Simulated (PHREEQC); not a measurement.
Part of a PHREEQC output (ion-association model, phreeqc.dat) (species under 1e-09 mol/kgw left out):

```
Initial solution 1.

-----------------------------Solution composition------------------------------

	Elements           Molality       Moles

	P                 3.700e-02   3.700e-02

----------------------------Description of solution----------------------------

                                       pH  =   1.900      Charge balance
                                       pe  =   4.000
    Specific Conductance (µS/cm,  25°C)  = 4908
                        Density (g/cm³)  =   0.99911
                               Volume (L)  =   1.00452
                        Activity of water  =   0.999
                 Ionic strength (mol/kgw)  =   1.397e-02
                       Mass of water (kg)  =   1.000e+00
                 Total alkalinity (eq/kg)  =  -3.700e-02
                       Temperature (°C)  =  25.00
                  Electrical balance (eq)  =   3.030e-16
 Percent error, 100*(Cat-|An|)/(Cat+|An|)  =   0.00
                               Iterations  =   9
                                  Total H  = 1.111234e+02
                                  Total O  = 5.565422e+01

----------------------------Distribution of species----------------------------

                                               Log       Log       Log    mole V
   Species          Molality    Activity  Molality  Activity     Gamma  cm³/mol

   H+              1.397e-02   1.260e-02    -1.855    -1.900    -0.045      0.00
   H2O             5.551e+01   9.991e-01     1.744    -0.000     0.000     18.07
P             3.700e-02
   H3PO4           2.303e-02   2.311e-02    -1.638    -1.636     0.001     47.41
   H2PO4-          1.397e-02   1.245e-02    -1.855    -1.905    -0.050     33.30
   HPO4-2          9.767e-08   6.135e-08    -7.010    -7.212    -0.202      7.04

------------------------------Saturation indices-------------------------------

  Phase               SI** log IAP   log K(298 K,   1 atm)

  H2(g)           -11.85    -14.95   -3.10  H2
  H2O(g)           -1.50     -0.00    1.50  H2O
  O2(g)           -59.59    -62.48   -2.89  O2

**For a gas, SI = log10(fugacity). Fugacity = pressure * phi / 1 atm.
  For ideal gases, phi = 1.
```

Problem. What share of the P does its main species hold, and what mean charge does dissolved P carry?

Solution. H3PO4 holds 62 % of the P; over all its species the charge per P is -0.38.

This is a speciation only: nothing precipitates in the calculation. Rows of some solids may be left out of the saturation table. The pe isn't typed and stays at its default of 4, so the indices of metals, sulfur and redox gases mean little.
